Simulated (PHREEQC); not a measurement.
Part of a PHREEQC output (ion-association model, wateq4f.dat) (species under 1e-09 mol/kgw left out):

```
Initial solution 1.

-----------------------------Solution composition------------------------------

	Elements           Molality       Moles

	C(4)              1.200e-02   1.200e-02
	Cl                9.900e-02   9.900e-02
	Fe(3)             3.300e-02   3.300e-02
	Mg                3.300e-02   3.300e-02
	Na                1.200e-02   1.200e-02
	S(6)              3.300e-02   3.300e-02

----------------------------Description of solution----------------------------

                                       pH  =   2.830      Charge balance
                                       pe  =   4.000
                        Activity of water  =   0.997
                 Ionic strength (mol/kgw)  =   2.081e-01
                       Mass of water (kg)  =   1.000e+00
                 Total alkalinity (eq/kg)  =  -5.400e-02
                       Total CO2 (mol/kg)  =   1.200e-02
                       Temperature (°C)  =   5.00
                  Electrical balance (eq)  =   4.240e-14
 Percent error, 100*(Cat-|An|)/(Cat+|An|)  =   0.00
                               Iterations  =  13
                                  Total H  = 1.110293e+02
                                  Total O  = 5.567666e+01

----------------------------Distribution of species----------------------------

                                               Log       Log       Log    mole V
   Species          Molality    Activity  Molality  Activity     Gamma  cm³/mol

   H+              1.849e-03   1.480e-03    -2.733    -2.830    -0.097      0.00
   H2O             5.551e+01   9.967e-01     1.744    -0.001     0.000     18.02
C(4)          1.200e-02
   CO2             1.200e-02   1.259e-02    -1.921    -1.900     0.021     (0)
   HCO3-           3.443e-06   2.581e-06    -5.463    -5.588    -0.125     (0)
   MgHCO3+         4.013e-07   2.897e-07    -6.397    -6.538    -0.141     (0)
   NaHCO3          1.224e-08   1.284e-08    -7.912    -7.891     0.021     (0)
Cl            9.900e-02
   Cl-             9.663e-02   6.916e-02    -1.015    -1.160    -0.145     (0)
   FeCl+2          1.582e-03   4.804e-04    -2.801    -3.318    -0.518     (0)
   FeCl2+          3.896e-04   2.928e-04    -3.409    -3.533    -0.124     (0)
   FeCl3           1.930e-06   2.025e-06    -5.714    -5.694     0.021     (0)
Fe(3)         3.300e-02
   FeSO4+          1.432e-02   1.063e-02    -1.844    -1.974    -0.129     (0)
   Fe+3            3.354e-03   4.538e-04    -2.474    -3.343    -0.869     (0)
   Fe3(OH)4+5      2.134e-03   1.697e-06    -2.671    -5.770    -3.099     (0)
   Fe2(OH)2+4      1.960e-03   2.035e-05    -2.708    -4.691    -1.984     (0)
   FeOH+2          1.839e-03   5.584e-04    -2.735    -3.253    -0.518     (0)
   FeCl+2          1.582e-03   4.804e-04    -2.801    -3.318    -0.518     (0)
   Fe(SO4)2-       9.768e-04   7.342e-04    -3.010    -3.134    -0.124     (0)
   FeCl2+          3.896e-04   2.928e-04    -3.409    -3.533    -0.124     (0)
   FeHSO4+2        1.426e-04   4.552e-05    -3.846    -4.342    -0.496     (0)
   Fe(OH)2+        7.365e-05   5.521e-05    -4.133    -4.258    -0.125     (0)
   FeCl3           1.930e-06   2.025e-06    -5.714    -5.694     0.021     (0)
   Fe(OH)3         1.793e-09   1.881e-09    -8.746    -8.726     0.021     (0)
Mg            3.300e-02
   Mg+2            2.857e-02   1.002e-02    -1.544    -1.999    -0.455     (0)
   MgSO4           4.427e-03   4.645e-03    -2.354    -2.333     0.021     (0)
   MgHCO3+         4.013e-07   2.897e-07    -6.397    -6.538    -0.141     (0)
Na            1.200e-02
   Na+             1.182e-02   8.848e-03    -1.927    -2.053    -0.126     (0)
   NaSO4-          1.773e-04   1.329e-04    -3.751    -3.876    -0.125     (0)
   NaHCO3          1.224e-08   1.284e-08    -7.912    -7.891     0.021     (0)
S(6)          3.300e-02
   FeSO4+          1.432e-02   1.063e-02    -1.844    -1.974    -0.129     (0)
   SO4-2           1.153e-02   3.433e-03    -1.938    -2.464    -0.526     (0)
   MgSO4           4.427e-03   4.645e-03    -2.354    -2.333     0.021     (0)
   Fe(SO4)2-       9.768e-04   7.342e-04    -3.010    -3.134    -0.124     (0)
   HSO4-           4.534e-04   3.321e-04    -3.344    -3.479    -0.135     (0)
   NaSO4-          1.773e-04   1.329e-04    -3.751    -3.876    -0.125     (0)
   FeHSO4+2        1.426e-04   4.552e-05    -3.846    -4.342    -0.496     (0)

------------------------------Saturation indices-------------------------------

  Phase               SI** log IAP   log K(278 K,   1 atm)

  Brucite         -14.61      3.66   18.27  Mg(OH)2
  CO2(g)           -0.71     -1.90   -1.19  CO2
  Epsomite         -2.18     -4.47   -2.29  MgSO4:7H2O
  Fe(OH)2.7Cl.3     6.98      3.94   -3.04  Fe(OH)2.7Cl0.3
  Fe(OH)3(a)        0.25      5.14    4.89  Fe(OH)3
  Goethite          5.38      5.14   -0.24  FeOOH
  H2(g)           -13.66    -16.72   -3.06  H2
  H2O(g)           -2.07     -0.00    2.06  H2O
  Halite           -4.75     -3.21    1.53  NaCl
  Hematite         12.67     10.29   -2.38  Fe2O3
  Jarosite-Na       3.33     -0.04   -3.37  NaFe3(SO4)2(OH)6
  JarositeH         1.66     -0.82   -2.48  (H3O)Fe3(SO4)2(OH)6
  Maghemite         3.90     10.29    6.39  Fe2O3
  Magnesite        -7.61    -15.31   -7.70  MgCO3
  Mirabilite       -4.47     -6.58   -2.11  Na2SO4:10H2O
  Nahcolite        -6.90     -7.64   -0.74  NaHCO3
  Natron          -15.29    -17.43   -2.14  Na2CO3:10H2O
  O2(g)           -63.15    -65.87   -2.71  O2
  Thenardite       -6.42     -6.57   -0.15  Na2SO4
  Thermonatrite   -17.69    -17.42    0.27  Na2CO3:H2O
  Trona           -25.22    -25.06    0.15  NaHCO3:Na2CO3:2H2O

**For a gas, SI = log10(fugacity). Fugacity = pressure * phi / 1 atm.
  For ideal gases, phi = 1.
```

Problem. What share of the Cl does its main species hold, and what mean charge does dissolved Cl carry?

Solution. Cl- holds 98 % of the Cl; over all its species the charge per Cl is -0.94.

Precipitation was switched off in this run. Saturation is exceeded, for instance for Jarosite-Na, Hematite (slow to form); the values hold only as long as no solid forms. Complexes and solids missing from the database can't appear. Constants without temperature data keep their 25 °C values here. Rows of some solids may be left out of the saturation table. The pe isn't typed and stays at its default of 4, so the indices of metals, sulfur and redox gases mean little. Solids whose constants lack an enthalpy keep their 25 °C log K in the table.
